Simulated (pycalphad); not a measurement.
An equivalent pycalphad script:

```python
from pycalphad import Database, equilibrium, calculate, variables as v
import numpy as np
db = Database('COST507.tdb')
comps = ['SI', 'TI', 'VA']
phases = ['BCC_A2', 'DIAMOND_A4', 'HCP_A3', 'LIQUID', 'SI2TI', 'SI3TI5', 'SI4TI5', 'SITI', 'SITI3']
eq = equilibrium(db, comps, phases, {v.X('TI'): 0.516, v.T: np.arange(2600, 499, -40), v.P: 101325, v.N: 1}, output=['HM', 'SM'])
```

Computed with pycalphad from the COST 507 light-alloy database (1999), at 1 atm. The database dates from 1999; later assessments differ in places, in temperatures and in the compounds included. Amounts are mole fractions of atoms. Diffusion is slow at the low end, where real alloys seldom reach equilibrium.

Results at three of the temperatures:

```
T = 1920.00 K, P = 101325 Pa, N = 1 mol of atoms
G = -172388 J/mol, H = -14965 J/mol, S = 81.99 J/(mol K)  (SER reference)
chemical potentials (J/mol): Si -124798, Ti -217027
phase             fraction      x(Si)      x(Ti)
SI4TI5              0.7222     0.4444     0.5556
LIQUID              0.2778     0.5868     0.4132
```

```
T = 1160.00 K, P = 101325 Pa, N = 1 mol of atoms
G = -121216 J/mol, H = -54257 J/mol, S = 57.72 J/(mol K)  (SER reference)
chemical potentials (J/mol): Si -84258, Ti -155882
phase             fraction      x(Si)      x(Ti)
SITI                0.7120     0.5000     0.5000
SI4TI5              0.2880     0.4444     0.5556
```

```
T = 560.00 K, P = 101325 Pa, N = 1 mol of atoms
G = -92201 J/mol, H = -71458 J/mol, S = 37.04 J/(mol K)  (SER reference)
chemical potentials (J/mol): Si -67964, Ti -114934
phase             fraction      x(Si)      x(Ti)
SITI                0.7120     0.5000     0.5000
SI4TI5              0.2880     0.4444     0.5556
```

Changes of the phase set, refined by bisection:

| T (°C) | phases above | phases below |
|---|---|---|
| 1941.3 | liquid | liquid + SI3TI5 |
| 1919.5 | liquid + SI3TI5 | liquid + SI4TI5 |
| 1569.7 | liquid + SI4TI5 | SI4TI5 + SITI |

Database names, with the compositions (at.%) that they take in these runs: SI3TI5: Ti 60 Si 40; SI4TI5: Ti 56 Si 44; SITI: Si 50 Ti 50.
